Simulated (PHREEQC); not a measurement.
Solution A (0.0024 mol/kgw Na2SiO3) is mixed with solution B (20 mmol/kgw NaOH, 0.19 mmol/kgw K2SiO3 and 97 mmol/kgw Na2CO3) at 25 °C; shares are by mass of water, 1 kg in all. CO2 from the air is kept out. No solid was allowed to form.

All values are PHREEQC results (Pitzer model, pitzer.dat), not measurements.

```tsv
share of solution B	pH	H3SiO4- (mol/kgw)	H2SiO4-2 (mol/kgw)
0	11.35	0.00229	4.42e-5
0.1	11.56	0.00206	9.02e-5
0.25	?	0.00169	0.000141
0.4	?	0.00133	0.000173
0.5	?	0.00111	0.000181
0.6	?	0.000892	0.000178
0.75	?	0.000588	0.000152
0.9	?	0.000309	0.000101
1	12.16	0.000138	5.14e-5
```

Task: What belongs in the gaps?

Result: 
- 0.25, pH: 11.74
- 0.4, pH: 11.87
- 0.5, pH: 11.93
- 0.6, pH: 11.99
- 0.75, pH: 12.06
- 0.9, pH: 12.12
